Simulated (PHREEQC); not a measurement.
PHREEQC input (Pitzer model, pitzer.dat):

```
SOLUTION 1
  temp 25
  units mol/kgw
  pH 7 charge
  Cl 3.788
  Sr 0.054
  Na 0.78
END
```

Output (species under 1e-10 mol/kgw left out):

```
Initial solution 1.

-----------------------------Solution composition------------------------------

	Elements           Molality       Moles

	Cl                3.788e+00   3.788e+00
	Na                7.800e-01   7.800e-01
	Sr                5.400e-02   5.400e-02

----------------------------Description of solution----------------------------

                                       pH  =  -1.078      Charge balance
                                       pe  =   4.000
    Specific Conductance (µS/cm,  25°C)  = 556530
                        Density (g/cm³)  =   1.07643
                               Volume (L)  =   1.07752
                        Activity of water  =   0.826
                 Ionic strength (mol/kgw)  =   3.842e+00
                       Mass of water (kg)  =   1.000e+00
                 Total alkalinity (eq/kg)  =  -2.900e+00
                       Temperature (°C)  =  25.00
                  Electrical balance (eq)  =   3.453e-11
 Percent error, 100*(Cat-|An|)/(Cat+|An|)  =   0.00
                               Iterations  =  15
                         Gamma iterations  =   4
                      Osmotic coefficient  =   1.40661
                         Density of water  =   0.99704
                                  Total H  = 1.139124e+02
                                  Total O  = 5.550622e+01

----------------------------Distribution of species----------------------------

                                                    MacInnes  MacInnes
                                MacInnes       Log       Log       Log    mole V
   Species          Molality    Activity  Molality  Activity     Gamma  cm³/mol

   H+              2.900e+00   1.197e+01     0.462     1.078     0.616      0.00
   H2O             5.551e+01   8.265e-01     1.744    -0.083     0.000     18.07
Cl            3.788e+00
   Cl-             3.788e+00   2.182e+00     0.578     0.339    -0.240     19.73
Na            7.800e-01
   Na+             7.800e-01   1.674e+00    -0.108     0.224     0.332      0.73
Sr            5.400e-02
   Sr+2            5.400e-02   8.298e-02    -1.268    -1.081     0.187    -13.57

------------------------------Saturation indices-------------------------------

  Phase               SI** log IAP   log K(298 K,   1 atm)

  H2O(g)           -1.59     -0.08    1.50  H2O
  Halite           -1.02      0.56    1.58  NaCl

**For a gas, SI = log10(fugacity). Fugacity = pressure * phi / 1 atm.
  For ideal gases, phi = 1.
```

Precipitation was switched off in this run. Complexes and solids missing from the database can't appear. In brines, pH and single-ion activities rest on the MacInnes convention. Rows of some solids may be left out of the saturation table. The pe isn't typed and stays at its default of 4, so the indices of metals, sulfur and redox gases mean little.
